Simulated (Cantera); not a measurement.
A freely propagating, adiabatic, planar premixed flame of C₂H₄ : O₂ : N₂ = 1 : 4.17 : 15.7 (molar parts), equivalence ratio 0.72, unburnt at 548 K and 1.09 atm; mixture-averaged transport, grid criteria slope 0.08 and curve 0.16, no radiation.

Cantera simulation using GRI-Mech 3.0 (53 species, 325 reactions); the numbers are that mechanism's predictions, not measurements. GRI-Mech 3.0 was tuned for natural gas; its chemistry of ethylene as a main component is partial and can be far from experiment. Burning velocities carry a grid error of a few per cent, more on coarse grids.

Question: Predict: laminar burning velocity; thermal thickness; peak x(CH₂CO); peak x(O); peak x(HCO); peak x(CO).

Answer: 
- laminar burning velocity: 156 cm/s
- thermal thickness: 0.260 mm
- peak x(CH₂CO): 0.00207
- peak x(O): 0.00850
- peak x(HCO): 7.97e-5
- peak x(CO): 0.0581
